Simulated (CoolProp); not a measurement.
A simple Rankine cycle with R1234ze(Z): condensing at 298.15 K, boiler at 0.671 MPa, turbine inlet 345.1 K, turbine efficiency 0.9, pump efficiency 0.7, no recuperator. Each further row changes one setting.

Model: reference Helmholtz-energy equation of state, Akasaka 2019, in CoolProp.

```json
[
 {"case": "as stated", "thermal efficiency (%)": "10.3", "net work (kJ/kg)": "24.4", "heat in (kJ/kg)": "236", "turbine exit temperature (K)": "304.5", "volume ratio over the turbine": "3.76"},
 {"case": "turbine inlet 365.1 K", "thermal efficiency (%)": "10.4", "net work (kJ/kg)": "26.7", "heat in (kJ/kg)": "258", "turbine exit temperature (K)": "325.6", "volume ratio over the turbine": "3.70"},
 {"case": "condensing temperature 290.15 K", "thermal efficiency (%)": "12.0", "net work (kJ/kg)": "29.5", "heat in (kJ/kg)": "246", "turbine exit temperature (K)": "296.8", "volume ratio over the turbine": "4.94"},
 {"case": "boiler pressure 0.47 MPa", "thermal efficiency (%)": "7.8", "net work (kJ/kg)": "18.9", "heat in (kJ/kg)": "242", "turbine exit temperature (K)": "316.8", "volume ratio over the turbine": "2.59"},
 {"case": "turbine efficiency 0.8", "thermal efficiency (%)": "9.1", "net work (kJ/kg)": "21.6", "heat in (kJ/kg)": "236", "turbine exit temperature (K)": "307.6", "volume ratio over the turbine": "3.81"}
]
```
